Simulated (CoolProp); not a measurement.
The fluid at 407.8 K and 0.967 MPa is throttled through a valve to 0.33 MPa with no heat exchange. The same conditions are run with several fluids, on thermodynamics alone (safety and materials aside).

Values from CoolProp's reference Helmholtz-energy equation of state of each fluid (sulfur dioxide: Gao 2016; R1234ze(E): Thol 2016; R1234yf: Lemmon 2022; R410A: Lemmon 2003; nitrogen: Span 2000). Blends and air are pseudo-pure fits.

| fluid | temperature change (K) | final density (kg/m³) |
|---|---|---|
| sulfur dioxide | ? | ? |
| R1234ze(E) | ? | ? |
| R1234yf | ? | 11.5 |
| R410A | ? | 7.25 |
| nitrogen | ? | 2.73 |

Task: What belongs in the gaps?

Result: 
- sulfur dioxide, temperature change (K): -9.5
- sulfur dioxide, final density (kg/m³): 6.51
- R1234ze(E), temperature change (K): -5.3
- R1234ze(E), final density (kg/m³): 11.6
- R1234yf, temperature change (K): -4.9
- R410A, temperature change (K): -4.7
- nitrogen, temperature change (K): -0.6
